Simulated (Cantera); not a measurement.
Charge: 1 mol Si, 0.94 mol Br₂, 4.8 mol N₂, 4.4 mol HBr, at 0.133 bar.

Equilibrium computed with Cantera from the NASA thermochemical tables; the gas is ideal and each condensed phase is pure. Candidate condensed phases: Br₂, Si, Si₃N₄; 28 gas species. N₂ is the only nitrogen source here; it is nearly inert below about 1500 K, so the nitride shown seldom forms there in practice. Kinetics and transport are ignored.

Question: Which condensed phases are stable at each of these points (T (°C)): 602, 677, 752, 827, 902, 977, 1052, 1127, 1202, 1277?

Answer: 
```tsv
T (°C)	condensed phases	Si condensed (%)
602	Si₃N₄(s)	23.5
677	Si₃N₄(s)	24.2
752	Si₃N₄(s)	24.8
827	Si₃N₄(s)	25.3
902	Si₃N₄(s)	25.6
977	Si₃N₄(s)	25.6
1052	Si₃N₄(s)	24.6
1127	Si₃N₄(s)	20.9
1202	Si₃N₄(s)	10.9
1277	gas only	0.0
```

From 602 °C to 1202 °C the condensed part is Si₃N₄(s). At 1277 °C nothing is condensed.
